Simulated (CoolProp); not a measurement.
Properties of CF3OCH3 (HFE-143m) along the isobar 31.4 bar.

Model: reference Helmholtz-energy equation of state, Akasaka 2012, in CoolProp.

```json
[
 {"T (°C)": "49.35", "phase": "liquid", "density (kg/m³)": "1022", "Joule-Thomson coefficient (K/MPa)": "0.1307", "isothermal compressibility (1/MPa)": "___", "expansivity (1/kK)": "3.742", "fugacity coefficient": "0.3060"},
 {"T (°C)": "59.15", "phase": "liquid", "density (kg/m³)": "982.5", "Joule-Thomson coefficient (K/MPa)": "0.2806", "isothermal compressibility (1/MPa)": "0.01104", "expansivity (1/kK)": "4.344", "fugacity coefficient": "0.3712"},
 {"T (°C)": "68.85", "phase": "liquid", "density (kg/m³)": "938.1", "Joule-Thomson coefficient (K/MPa)": "___", "isothermal compressibility (1/MPa)": "0.01557", "expansivity (1/kK)": "5.247", "fugacity coefficient": "0.4417"},
 {"T (°C)": "78.65", "phase": "liquid", "density (kg/m³)": "885.0", "Joule-Thomson coefficient (K/MPa)": "___", "isothermal compressibility (1/MPa)": "0.02447", "expansivity (1/kK)": "6.824", "fugacity coefficient": "___"},
 {"T (°C)": "88.35", "phase": "liquid", "density (kg/m³)": "816.5", "Joule-Thomson coefficient (K/MPa)": "1.601", "isothermal compressibility (1/MPa)": "0.04773", "expansivity (1/kK)": "10.37", "fugacity coefficient": "0.5968"},
 {"T (°C)": "107.85", "phase": "gas", "density (kg/m³)": "169.8", "Joule-Thomson coefficient (K/MPa)": "15.28", "isothermal compressibility (1/MPa)": "0.6861", "expansivity (1/kK)": "15.58", "fugacity coefficient": "0.7049"},
 {"T (°C)": "117.65", "phase": "gas", "density (kg/m³)": "149.9", "Joule-Thomson coefficient (K/MPa)": "13.00", "isothermal compressibility (1/MPa)": "0.5600", "expansivity (1/kK)": "___", "fugacity coefficient": "0.7317"},
 {"T (°C)": "127.35", "phase": "gas", "density (kg/m³)": "136.9", "Joule-Thomson coefficient (K/MPa)": "11.43", "isothermal compressibility (1/MPa)": "0.4998", "expansivity (1/kK)": "8.346", "fugacity coefficient": "0.7548"},
 {"T (°C)": "137.15", "phase": "gas", "density (kg/m³)": "127.0", "Joule-Thomson coefficient (K/MPa)": "10.21", "isothermal compressibility (1/MPa)": "0.4626", "expansivity (1/kK)": "6.960", "fugacity coefficient": "0.7755"},
 {"T (°C)": "146.85", "phase": "gas", "density (kg/m³)": "119.3", "Joule-Thomson coefficient (K/MPa)": "9.243", "isothermal compressibility (1/MPa)": "0.4375", "expansivity (1/kK)": "6.031", "fugacity coefficient": "0.7938"}
]
```

Problem. Fill in the missing entries.

Solution. 
- 49.35, isothermal compressibility (1/MPa): 0.008293
- 68.85, Joule-Thomson coefficient (K/MPa): 0.5004
- 78.65, Joule-Thomson coefficient (K/MPa): 0.8663
- 78.65, fugacity coefficient: 0.5180
- 117.65, expansivity (1/kK): 10.64
